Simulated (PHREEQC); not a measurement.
PHREEQC input (ion-association model, phreeqc.dat):

```
SOLUTION 1
  temp 25
  units mmol/kgw
  pH 7 charge
  F 32.4
  Na 4.7
  Si 0.45
  N(-3) 0.9
END
```

Output (species under 1e-10 mol/kgw left out):

```
Initial solution 1.

-----------------------------Solution composition------------------------------

	Elements           Molality       Moles

	F                 3.240e-02   3.240e-02
	N(-3)             9.000e-04   9.000e-04
	Na                4.700e-03   4.700e-03
	Si                4.500e-04   4.500e-04

----------------------------Description of solution----------------------------

                                       pH  =   2.621      Charge balance
                                       pe  =   4.000
    Specific Conductance (µS/cm,  25°C)  = 1479
                        Density (g/cm³)  =   0.99751
                               Volume (L)  =   1.00327
                        Activity of water  =   0.999
                 Ionic strength (mol/kgw)  =   8.642e-03
                       Mass of water (kg)  =   1.000e+00
                 Total alkalinity (eq/kg)  =  -2.680e-02
                       Temperature (°C)  =  25.00
                  Electrical balance (eq)  =  -8.146e-15
 Percent error, 100*(Cat-|An|)/(Cat+|An|)  =  -0.00
                               Iterations  =  10
                                  Total H  = 1.110410e+02
                                  Total O  = 5.550622e+01

----------------------------Distribution of species----------------------------

                                               Log       Log       Log    mole V
   Species          Molality    Activity  Molality  Activity     Gamma  cm³/mol

   H+              2.606e-03   2.393e-03    -2.584    -2.621    -0.037      0.00
   H2O             5.551e+01   9.994e-01     1.744    -0.000     0.000     18.07
F             3.240e-02
   HF              2.183e-02   2.187e-02    -1.661    -1.660     0.001     12.50
   F-              6.728e-03   6.096e-03    -2.172    -2.215    -0.043     -1.26
   HF2-            5.636e-04   5.116e-04    -3.249    -3.291    -0.042     22.12
   SiF6-2          4.500e-04   3.081e-04    -3.347    -3.511    -0.165     42.80
   NaF             1.491e-05   1.494e-05    -4.827    -4.826     0.001      7.26
N(-3)         9.000e-04
   NH4+            9.000e-04   8.132e-04    -3.046    -3.090    -0.044     18.02
   NH3             1.933e-10   1.937e-10    -9.714    -9.713     0.001     24.42
Na            4.700e-03
   Na+             4.685e-03   4.259e-03    -2.329    -2.371    -0.041     -1.39
   NaF             1.491e-05   1.494e-05    -4.827    -4.826     0.001      7.26
Si            4.500e-04
   SiF6-2          4.500e-04   3.081e-04    -3.347    -3.511    -0.165     42.80
   H4SiO4          1.205e-10   1.207e-10    -9.919    -9.918     0.001     52.08

------------------------------Saturation indices-------------------------------

  Phase               SI** log IAP   log K(298 K,   1 atm)

  Chalcedony       -6.37     -9.92   -3.55  SiO2
  H2(g)           -13.29    -16.39   -3.10  H2
  H2O(g)           -1.50     -0.00    1.50  H2O
  NH3(g)          -11.51     -9.71    1.80  NH3
  O2(g)           -56.70    -59.60   -2.89  O2
  Quartz           -5.94     -9.92   -3.98  SiO2
  SiO2(a)          -7.21     -9.92   -2.71  SiO2

**For a gas, SI = log10(fugacity). Fugacity = pressure * phi / 1 atm.
  For ideal gases, phi = 1.
```

No solid was allowed to form. SiF6-2 is the database's only silicon fluoride. Rows of some solids may be left out of the saturation table. The pe isn't typed and stays at its default of 4, so the indices of metals, sulfur and redox gases mean little. The printed conductance leaves out ions that have no diffusion coefficient in the database.
